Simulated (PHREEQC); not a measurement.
Part of a PHREEQC output (ion-association model, wateq4f.dat) (species under 1e-09 mol/kgw left out):

```
Initial solution 1.

-----------------------------Solution composition------------------------------

	Elements           Molality       Moles

	Cl                8.236e-03   8.236e-03
	K                 8.200e-03   8.200e-03
	Ni                8.000e-02   8.000e-02
	S(6)              8.000e-02   8.000e-02

----------------------------Description of solution----------------------------

                                       pH  =   4.919      Charge balance
                                       pe  =   4.000
                        Activity of water  =   0.998
                 Ionic strength (mol/kgw)  =   1.862e-01
                       Mass of water (kg)  =   1.000e+00
                 Total alkalinity (eq/kg)  =  -3.600e-05
                       Temperature (°C)  =  25.00
                  Electrical balance (eq)  =  -5.677e-13
 Percent error, 100*(Cat-|An|)/(Cat+|An|)  =  -0.00
                               Iterations  =   5
                                  Total H  = 1.110125e+02
                                  Total O  = 5.582622e+01

----------------------------Distribution of species----------------------------

                                               Log       Log       Log    mole V
   Species          Molality    Activity  Molality  Activity     Gamma  cm³/mol

   H+              1.505e-05   1.204e-05    -4.823    -4.919    -0.097      0.00
   OH-             1.163e-09   8.292e-10    -8.934    -9.081    -0.147     (0)
   H2O             5.551e+01   9.976e-01     1.744    -0.001     0.000     18.07
Cl            8.236e-03
   Cl-             7.958e-03   5.708e-03    -2.099    -2.243    -0.144     (0)
   NiCl+           2.698e-04   2.022e-04    -3.569    -3.694    -0.125     (0)
   NiCl2           4.015e-06   4.191e-06    -5.396    -5.378     0.019     (0)
K             8.200e-03
   K+              7.529e-03   5.401e-03    -2.123    -2.268    -0.144     (0)
   KSO4-           6.708e-04   5.034e-04    -3.173    -3.298    -0.125     (0)
Ni            8.000e-02
   Ni+2            4.470e-02   1.410e-02    -1.350    -1.851    -0.501     (0)
   NiSO4           3.495e-02   3.648e-02    -1.457    -1.438     0.019     (0)
   NiCl+           2.698e-04   2.022e-04    -3.569    -3.694    -0.125     (0)
   Ni(SO4)2-2      8.237e-05   2.599e-05    -4.084    -4.585    -0.501     (0)
   NiCl2           4.015e-06   4.191e-06    -5.396    -5.378     0.019     (0)
   NiOH+           2.151e-07   1.612e-07    -6.667    -6.793    -0.125     (0)
S(6)          8.000e-02
   SO4-2           4.420e-02   1.327e-02    -1.355    -1.877    -0.523     (0)
   NiSO4           3.495e-02   3.648e-02    -1.457    -1.438     0.019     (0)
   KSO4-           6.708e-04   5.034e-04    -3.173    -3.298    -0.125     (0)
   Ni(SO4)2-2      8.237e-05   2.599e-05    -4.084    -4.585    -0.501     (0)
   HSO4-           2.117e-05   1.554e-05    -4.674    -4.809    -0.134     (0)

------------------------------Saturation indices-------------------------------

  Phase               SI** log IAP   log K(298 K,   1 atm)

  Bunsenite        -4.46      7.99   12.45  NiO
  H2(g)           -17.84    -20.99   -3.15  H2
  H2O(g)           -1.51     -0.00    1.51  H2O
  Morenosite       -1.38     -3.74   -2.36  NiSO4:7H2O
  Ni(OH)2          -2.81      7.99   10.80  Ni(OH)2
  Ni4(OH)6SO4     -11.77     20.23   32.00  Ni4(OH)6SO4
  O2(g)           -47.51    -50.41   -2.89  O2
  Retgersite       -1.69     -3.73   -2.04  NiSO4:6H2O

**For a gas, SI = log10(fugacity). Fugacity = pressure * phi / 1 atm.
  For ideal gases, phi = 1.
```

Problem. What share of the Ni does its main species hold, and what mean charge does dissolved Ni carry?

Solution. Ni+2 holds 56 % of the Ni; over all its species the charge per Ni is 1.12.

This is a speciation only: nothing precipitates in the calculation. Rows of some solids may be left out of the saturation table. The pe isn't typed and stays at its default of 4, so the indices of metals, sulfur and redox gases mean little.
